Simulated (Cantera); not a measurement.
Cantera with NASA thermochemical tables; ideal gases at 1 bar, condensed phases pure. Values are per mole of reaction as written; species without (g) are pure solids or liquids, kept so even where they would boil at 1 bar.

4 NH3(g) + 2 Cr2O3 → 6 H2(g) + 3 O2(g) + 4 CrN

| T (K) | ΔH° (kJ) | ΔS° (J/K) | ΔG° (kJ) | log10 K |
|---|---|---|---|---|
| 300 | [?] | [?] | [?] | [?] |
| 1375 | [?] | [?] | [?] | [?] |
| 1425 | 2024.0 | 690.6 | 1040.0 | -38.12 |
| 1475 | 2024.2 | 690.7 | 1005.4 | -35.60 |
| 1525 | [?] | [?] | [?] | [?] |
| 1575 | 2024.2 | 690.7 | 936.4 | -31.05 |
| 1625 | 2024.1 | 690.6 | 901.8 | -28.99 |
| 1675 | 2024.0 | 690.6 | 867.3 | -27.05 |
| 1725 | 2023.9 | 690.5 | 832.8 | -25.22 |
| 1775 | 2023.7 | 690.4 | 798.2 | -23.49 |
| 1825 | 2023.4 | 690.3 | 763.7 | -21.86 |

Fill in the missing entries.


- 300, ΔH° (kJ): 1984.9
- 300, ΔS° (J/K): 618.2
- 300, ΔG° (kJ): 1799.5
- 300, log10 K: -313.31
- 1375, ΔH° (kJ): 2023.9
- 1375, ΔS° (J/K): 690.5
- 1375, ΔG° (kJ): 1074.5
- 1375, log10 K: -40.82
- 1525, ΔH° (kJ): 2024.2
- 1525, ΔS° (J/K): 690.7
- 1525, ΔG° (kJ): 970.9
- 1525, log10 K: -33.25
